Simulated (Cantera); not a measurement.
Cantera run:

```python
import numpy as np
import cantera as ct

gas_names = """
    H HNO HNO2 HNO3 HO2 H2 H2O H2O2 N NH NH2 NH3 NH2OH NO NO2 NO3 N2 N2H2 N2H4 N2O O OH O2 O3 Ti TiO
    TiO2
""".split()
cond_names = """
    H2O(s) H2O(L) Ti(a) Ti(b) Ti(L) TiN(s) TiN(L) TiO(a) TiO(b) TiO(L) TiO2(ru) TiO2(L) Ti2O3(a)
    Ti2O3(b) Ti2O3(L) Ti3O5(a) Ti3O5(b) Ti3O5(L) Ti4O7(s) Ti4O7(L)
""".split()


# ... load() reads the species with a 1 bar reference pressure and builds the phases ...
atoms = {
    'Ti': {'Ti': 1},
    'H2O': {'H': 2, 'O': 1},
    'N2': {'N': 2},
}
top_T = {}  # K; cautious upper limits of use, not melting points


# ... equilibrate(T, P, feed) seeds the gas with the atoms and calls Mixture.equilibrate('TP', solver="vcs", rtol=1e-11, max_steps=5000) ...
results = []
feed = {'Ti': 1, 'H2O': 0.71, 'N2': 47}  # mol
T = 1198.15  # K
P = 133.322  # Pa
mix = equilibrate(T, P, feed)
results.append((T, P, feed, dict(zip(mix.species_names, mix.species_moles))))
x = sorted(zip(gas.X, gas.species_names), reverse=True)
print(f"T = {T:g} K  P = {P:g} Pa  gas = {mix.phase_moles(0):.4g} mol")
print("   x: " + "  ".join(f"{s} {v:.3e}" for v, s in x if v > 1e-05))
print("   condensed (mol): " + ("  ".join(f"{mix.phase(i).name} {mix.phase_moles(i):.4g}"
      for i in range(1, mix.n_phases) if mix.phase_moles(i) > 1e-12) or "none"))
```

Output:

```
T = 1198.15 K  P = 133.322 Pa  gas = 47.42 mol
   x: N2 9.850e-01  H2 1.497e-02
   condensed (mol): TiN(s) 0.5741  Ti3O5(b) 0.142
```

Cantera equilibrium calculation (NASA polynomials, part measured and part estimated; ideal gas, pure solids and liquids). Mutual solubility and eutectic melting of coexisting phases are not modelled. TiN: taken at fixed stoichiometry.
